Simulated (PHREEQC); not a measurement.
PHREEQC input (ion-association model, phreeqc.dat):

```
SOLUTION 1
  temp 39
  units mol/kgw
  pH 7 charge
END
SELECTED_OUTPUT 1
  -reset false
  -pH true
  -pe true
  -ionic_strength true
  -water true
  -totals S Sr Zn S(-2) S(6)
  -molalities H+ Sr+2 SO4-2 Zn+2 OH- O2 HSO4- S-2 HS- H2S
    SrOH+ SrSO4 ZnOH+ Zn(OH)2 Zn(OH)3- Zn(OH)4-2 Zn(HS)2 Zn(HS)3- ZnSO4 Zn(SO4)2-2
  -equilibrium_phases Celestite Zn(OH)2(e)
PRINT
  -reset false
USE solution 1
REACTION 1
  ZnSO4 1
  0 0.0208 0.0417 0.0625 0.0833 0.104 0.125 0.146 0.167 0.188 0.208 0.229 0.25 moles
EQUILIBRIUM_PHASES 1
  Celestite 0 0.2
  Zn(OH)2(e) 0 0
  O2(g) -0.68 10
END
```

Selected output (columns that matter, 13 of 13 rows; ZnSO4 added (mol) added in front):

```
ZnSO4 added (mol)	pH	mu	S	Sr	Zn	m_H+	m_Sr+2	m_SO4-2	m_Zn+2	m_OH-	m_SrSO4	m_ZnSO4	m_Zn(SO4)2-2	Celestite
0	6.7922	0.0021024	0.0005674	0.0005674	0	1.694e-07	0.00052556	0.00052555	0	1.7901e-07	4.1835e-05	0	0	0.19943
0.0208	5.4956	0.049792	0.020915	0.00011487	0.0208	3.7545e-06	7.3494e-05	0.011762	0.012371	1.0617e-08	4.1378e-05	0.0077359	0.00068657	0.19989
0.0417	5.4392	0.09068	0.041802	0.00010206	0.0417	4.4044e-06	6.1066e-05	0.020152	0.022604	9.8498e-09	4.099e-05	0.016568	0.002518	0.1999
0.0625	5.4078	0.12967	0.062597	9.7121e-05	0.0625	4.8202e-06	5.6496e-05	0.027311	0.032357	9.5069e-09	4.0624e-05	0.025025	0.0051068	0.1999
0.0833	5.3857	0.168	0.083394	9.435e-05	0.0833	5.1387e-06	5.4083e-05	0.033766	0.04194	9.2933e-09	4.0267e-05	0.033114	0.0082333	0.19991
0.104	5.3686	0.20584	0.10409	9.2462e-05	0.104	5.3997e-06	5.2544e-05	0.039726	0.051401	9.1419e-09	3.9918e-05	0.040852	0.011733	0.19991
0.125	5.3544	0.24408	0.12509	9.0967e-05	0.125	5.6259e-06	5.1399e-05	0.045444	0.060963	9.0251e-09	3.9568e-05	0.048446	0.015576	0.19991
0.146	5.3425	0.28227	0.14609	8.9687e-05	0.146	5.8235e-06	5.0465e-05	0.050926	0.070509	8.933e-09	3.9222e-05	0.055835	0.01964	0.19991
0.167	5.3322	0.32044	0.16709	8.8521e-05	0.167	5.9985e-06	4.9642e-05	0.056241	0.080052	8.8587e-09	3.8878e-05	0.063064	0.023867	0.19991
0.188	5.3233	0.35862	0.18809	8.7413e-05	0.188	6.1553e-06	4.8875e-05	0.061438	0.089597	8.798e-09	3.8538e-05	0.07017	0.028214	0.19991
0.208	5.3159	0.395	0.20809	8.6386e-05	0.208	6.2902e-06	4.817e-05	0.066313	0.098694	8.7503e-09	3.8217e-05	0.076852	0.032435	0.19991
0.229	5.3089	0.43324	0.22909	8.532e-05	0.229	6.4189e-06	4.7438e-05	0.071382	0.10825	8.709e-09	3.7882e-05	0.083801	0.036925	0.19991
0.25	5.3027	0.47152	0.25008	8.4256e-05	0.25	6.536e-06	4.6707e-05	0.076424	0.11782	8.6753e-09	3.7549e-05	0.090703	0.041453	0.19992
```

Complexes and solids missing from the database can't appear. Constants without temperature data keep their 25 °C values here.
